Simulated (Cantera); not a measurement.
Feed: 1 mol Ti(OiPr)₄, 1.8 mol H₂O, 42 mol N₂, equilibrated at 1427 °C and 0.0100 bar.

Equilibrium computed with Cantera from the NASA thermochemical tables; the gas is ideal and each condensed phase is pure. Candidate condensed phases: C, C₆H₆, C₇H₈, C₈H₁₈, H₂O, Ti, TiC, TiN, TiO, TiO₂, Ti₂O₃, Ti₃O₅, Ti₄O₇; 139 gas species. The feed counts by its element totals alone. TiC: taken at fixed stoichiometry. Equilibrium is a limit: real reactors are often held back by kinetics, nucleation or transport.

Base state: N₂ 0.659, H₂ 0.247, CO 0.0912, HCN 0.00148, H 0.000733, HNC 4.42e-5, C₂H₂ (acetylene) 1.81e-5 (mole fractions); condensed: C(graphite) + TiC(s).

What changes in the equilibrium state with this change: temperature from 1427 °C to 1327 °C?


| species | before | after |
|---|---|---|
| N₂ | 0.659 | 0.660 |
| H₂ | 0.247 | 0.248 |
| CO | 0.0912 | 0.0912 |
| HCN | 0.00148 | 0.000828 |
| H | 0.000733 | 0.000271 |
| C₂H₂ (acetylene) | 1.81e-5 | 6.82e-6 |
| HNC | 4.42e-5 | 1.89e-5 |
| C(graphite), mol | 5.10 | 5.15 |
| TiC(s), mol | 1.00 | 1.00 |

What changes in the equilibrium state with this change: temperature from 1427 °C to 1927 °C?


| species | before | after |
|---|---|---|
| N₂ | 0.659 | 0.645 |
| H₂ | 0.247 | 0.225 |
| CO | 0.0912 | 0.0900 |
| H | 0.000733 | 0.0267 |
| HCN | 0.00148 | 0.0115 |
| CN | 4.54e-8 | 4.85e-5 |
| C₂H₂ (acetylene) | 1.81e-5 | 0.000577 |
| HNC | 4.42e-5 | 0.000907 |
| C(graphite), mol | 5.10 | 4.32 |
| TiC(s), mol | 1.00 | 1.000 |
